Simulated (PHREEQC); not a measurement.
PHREEQC input (ion-association model, phreeqc.dat):

```
SOLUTION 1
  temp 40
  units mmol/kgw
  pH 7 charge
  F 42.86
  Na 4.2
  Si 0.11
END
```

Output (species under 1e-12 mol/kgw left out):

```
Initial solution 1.

-----------------------------Solution composition------------------------------

	Elements           Molality       Moles

	F                 4.286e-02   4.286e-02
	Na                4.200e-03   4.200e-03
	Si                1.100e-04   1.100e-04

----------------------------Description of solution----------------------------

                                       pH  =   2.523      Charge balance
                                       pe  =   4.000
    Specific Conductance (µS/cm,  40°C)  = 2167
                        Density (g/cm³)  =   0.99270
                               Volume (L)  =   1.00831
                        Activity of water  =   0.999
                 Ionic strength (mol/kgw)  =   7.555e-03
                       Mass of water (kg)  =   1.000e+00
                 Total alkalinity (eq/kg)  =  -3.866e-02
                       Temperature (°C)  =  40.00
                  Electrical balance (eq)  =   4.879e-19
 Percent error, 100*(Cat-|An|)/(Cat+|An|)  =   0.00
                               Iterations  =  11
                                  Total H  = 1.110507e+02
                                  Total O  = 5.550622e+01

----------------------------Distribution of species----------------------------

                                               Log       Log       Log    mole V
   Species          Molality    Activity  Molality  Activity     Gamma  cm³/mol

   H+              3.258e-03   2.998e-03    -2.487    -2.523    -0.036      0.00
   OH-             1.074e-11   9.760e-12   -10.969   -11.011    -0.041     -3.72
   H2O             5.551e+01   9.992e-01     1.744    -0.000     0.000     18.16
F             4.286e-02
   HF              3.406e-02   3.412e-02    -1.468    -1.467     0.001     13.06
   F-              6.322e-03   5.747e-03    -2.199    -2.241    -0.041     -1.28
   HF2-            9.039e-04   8.230e-04    -3.044    -3.085    -0.041     22.57
   SiF6-2          1.100e-04   7.622e-05    -3.959    -4.118    -0.159     43.33
   NaF             1.260e-05   1.262e-05    -4.900    -4.899     0.001      7.73
Na            4.200e-03
   Na+             4.187e-03   3.818e-03    -2.378    -2.418    -0.040     -0.76
   NaF             1.260e-05   1.262e-05    -4.900    -4.899     0.001      7.73
Si            1.100e-04
   SiF6-2          1.100e-04   7.622e-05    -3.959    -4.118    -0.159     43.33
   H4SiO4          6.413e-11   6.424e-11   -10.193   -10.192     0.001     51.03

------------------------------Saturation indices-------------------------------

  Phase               SI** log IAP   log K(313 K,   1 atm)

  Chalcedony       -6.81    -10.19   -3.39  SiO2
  H2(g)           -13.13    -16.26   -3.13  H2
  H2O(g)           -1.14     -0.00    1.14  H2O
  O2(g)           -52.27    -55.26   -2.98  O2
  Quartz           -6.42    -10.19   -3.77  SiO2
  SiO2(a)          -7.60    -10.19   -2.59  SiO2

**For a gas, SI = log10(fugacity). Fugacity = pressure * phi / 1 atm.
  For ideal gases, phi = 1.
```

This is a speciation only: nothing precipitates in the calculation. Complexes and solids missing from the database can't appear. At this temperature some constants are extrapolated from 25 °C, and those without enthalpy data are left unchanged. SiF6-2 is the database's only silicon fluoride. Rows of some solids may be left out of the saturation table. The pe isn't typed and stays at its default of 4, so the indices of metals, sulfur and redox gases mean little. The printed conductance leaves out ions that have no diffusion coefficient in the database. Solids whose constants lack an enthalpy keep their 25 °C log K in the table.
